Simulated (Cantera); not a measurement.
Dilute partial oxidation

An isothermal, constant-pressure homogeneous reactor starts with 0.477 % C2H4, 0.218 % O2, 99.3 % N2, at 1000 K and 4880 Torr.

Computed with Cantera and GRI-Mech 3.0 (53 species, 325 reactions). GRI-Mech 3.0 was tuned for natural gas; its chemistry of ethylene as a main component is partial and can be far from experiment. GRI-Mech 3.0 stops at C3 and has no aromatics, soot or wall deposition, so with more carbon than oxygen in the feed, carbon stays in small species such as C2H2 where larger ones or solid carbon would form.

| t (s) | x C2H4 | x O2 | x H2 | x H2O2 | x NO |
|---|---|---|---|---|---|
| 1.00e-6 | 0.00477 | 0.00218 | <1e-12 | <1e-12 | <1e-12 |
| 8.92e-6 | 0.00477 | 0.00218 | <1e-12 | <1e-12 | <1e-12 |
| 7.95e-5 | 0.00477 | 0.00218 | 5.65e-12 | <1e-12 | <1e-12 |
| 0.000709 | 0.00477 | 0.00218 | 5.04e-11 | <1e-12 | <1e-12 |
| 0.00632 | 0.00477 | 0.00218 | 4.49e-10 | <1e-12 | <1e-12 |
| 0.0564 | 0.00477 | 0.00218 | 4.01e-9 | <1e-12 | <1e-12 |
| 0.503 | 0.00477 | 0.00218 | 5.88e-8 | 1.06e-9 | <1e-12 |
| 4.49 | 0.00285 | 1.65e-7 | 0.000998 | 1.96e-12 | <1e-12 |
| 40.0 | 0.00267 | <1e-12 | 0.00115 | <1e-12 | <1e-12 |
x: mole fraction; the columns are a selection and need not sum to one.

Equilibrium at this temperature and pressure: C2H4 9.08e-5, O2 <1e-12, H2 0.00124, H2O2 <1e-12, NO <1e-12 (gas phase only).
